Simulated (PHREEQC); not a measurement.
## Acid rinse or clean: speciation

Solution (20 °C): 1.5 mmol/kgw HBr, 4.8 mmol/kgw ZnSO4 and 0.085 mmol/kgw MgCl2. Closed to the air; pH follows from the charge balance.

Equilibrium calculation in PHREEQC: ion-association model, wateq4f.dat.

### Question
Give the saturation index SI = log(IAP/K) of Goslarite (ZnSO4:7H2O), Epsomite (MgSO4:7H2O), before anything precipitates. Which could form?

### Answer
Goslarite -3.32; Epsomite -4.88. All of them are undersaturated. (pH 2.94.)

A positive SI says that a solid can form, not how fast.
